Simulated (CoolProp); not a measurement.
A simple Rankine cycle with R1234ze(E): condensing at 332.15 K, boiler at 2.8 MPa, turbine inlet 384.2 K, turbine efficiency 0.65, pump efficiency 0.7, no recuperator. Each further row changes one setting.

The numbers come from the reference Helmholtz-energy equation of state, Thol 2016 in CoolProp.

```tsv
case	thermal efficiency (%)	net work (kJ/kg)	heat in (kJ/kg)	turbine exit temperature (K)	volume ratio over the turbine
as stated	4.8	8.17	169	353.5	2.58
turbine inlet 404.2 K	4.9	9.74	197	377.3	2.44
condensing temperature 324.15 K	5.8	10.6	181	347.8	3.19
boiler pressure 1.96 MPa	3.0	5.58	185	369.9	1.64
turbine efficiency 0.55	3.9	6.59	169	355.0	2.60
```
